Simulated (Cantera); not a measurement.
A freely propagating, adiabatic, planar premixed flame of C2H4 : O2 : N2 = 1 : 3.75 : 14.1 (molar parts), equivalence ratio 0.80, unburnt at 300 K and 100000 Pa; mixture-averaged transport, grid criteria slope 0.08 and curve 0.16, no radiation.

Cantera simulation using GRI-Mech 3.0 (53 species, 325 reactions); the numbers are that mechanism's predictions, not measurements. GRI-Mech 3.0 was tuned for natural gas; its chemistry of ethylene as a main component is partial and can be far from experiment. Burning velocities carry a grid error of a few per cent, more on coarse grids.

Task: How do the results move with these cheaper or finer settings: unity-Lewis-number transport; multicomponent transport; multicomponent+Soret transport; grid criteria slope 0.5, curve 1; grid criteria slope 0.25, curve 0.5; grid criteria slope 0.03, curve 0.06?

Result: 
| setting | laminar burning velocity | thermal thickness | peak x(HCO) | peak x(CO) | grid points |
|---|---|---|---|---|---|
| as above | 65.0 cm/s | 0.294 mm | 7.20e-5 | 0.0599 | 148 |
| unity-Lewis-number transport | 50.1 cm/s | 0.325 mm | 6.26e-5 | 0.0524 | 140 |
| multicomponent transport | 65.2 cm/s | 0.297 mm | 7.22e-5 | 0.0601 | 148 |
| multicomponent+Soret transport | 64.3 cm/s | 0.298 mm | 7.17e-5 | 0.0599 | 148 |
| grid criteria slope 0.5, curve 1 | 70.7 cm/s | 0.340 mm | 7.10e-5 | 0.0602 | 38 |
| grid criteria slope 0.25, curve 0.5 | 67.3 cm/s | 0.311 mm | 7.24e-5 | 0.0601 | 62 |
| grid criteria slope 0.03, curve 0.06 | 64.2 cm/s | 0.291 mm | 7.16e-5 | 0.0598 | 332 |
The base run took around 10 core-seconds (rough).
Unity Lewis numbers drop preferential diffusion, which matters most where H2 and H carry the flame; Soret adds thermal diffusion.
